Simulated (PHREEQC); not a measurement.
Predominance of Cu at 25 °C: total Cu 0.001 mol/kgw, C(4) 0.0014, in an inert sodium salt; pH is set by adding NaOH or an inert acid, and the ionic strength runs from 0.017 to 0.16 mol/kgw over the map. No CO2 enters from the air. The second axis is pe, inside the stability field of water, with full redox equilibrium; C(-4) is shut off. The run lets Tenorite, Malachite, CuMetal, Cuprite precipitate or redissolve, and no other solid.  Each point names the form that holds most of the Cu.

Equilibrium calculation in PHREEQC: ion-association model, wateq4f.dat.

Problem. Which form predominates at each of these points? (1) pH 3, pe 9.5 (Eh 0.56 V); (2) pH 2, pe 0.5 (Eh 0.03 V); (3) pH 9, pe 0.5 (Eh 0.03 V).

Solution. (1) Cu+2; (2) CuMetal (solid); (3) Cuprite (solid).

Phases and species missing from the database can't appear, and slow reactions may keep a real system off this map.
